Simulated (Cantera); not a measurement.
An adiabatic, constant-pressure homogeneous reactor starts with C2H4 : O2 : N2 = 1 : 7.5 : 28.2 (molar parts), equivalence ratio 0.40, at 1275 K and 8250 Torr. Integrator tolerance rtol = 1e-08.

Detailed kinetics in Cantera: GRI-Mech 3.0 (53 species, 325 reactions). GRI-Mech 3.0 was tuned for natural gas; its chemistry of ethylene as a main component is partial and can be far from experiment.

Problem. What does this change do: initial temperature 1275 to 1675 K?

Solution. 
```json
[
 {"quantity": "time of steepest temperature rise", "before": "0.196 ms", "after": "2.98 µs"},
 {"quantity": "temperature at 0.400 s", "before": "2200 K", "after": "2523 K"},
 {"quantity": "equilibrium temperature", "before": "2200 K", "after": "2523 K"},
 {"quantity": "x(C2H4) at 0.400 s", "before": "<1e-12 (gas-phase equilibrium <1e-12)", "after": "<1e-12 (gas-phase equilibrium <1e-12)"},
 {"quantity": "x(O2) at 0.400 s", "before": "0.117 (gas-phase equilibrium 0.117)", "after": "0.113 (gas-phase equilibrium 0.113)"},
 {"quantity": "x(CH2CO) at 0.400 s", "before": "<1e-12 (gas-phase equilibrium <1e-12)", "after": "<1e-12 (gas-phase equilibrium <1e-12)"},
 {"quantity": "x(CO2) at 0.400 s", "before": "0.0542 (gas-phase equilibrium 0.0542)", "after": "0.0523 (gas-phase equilibrium 0.0523)"},
 {"quantity": "x(H2) at 0.400 s", "before": "5.40e-5 (gas-phase equilibrium 5.40e-5)", "after": "0.000308 (gas-phase equilibrium 0.000308)"}
]
```
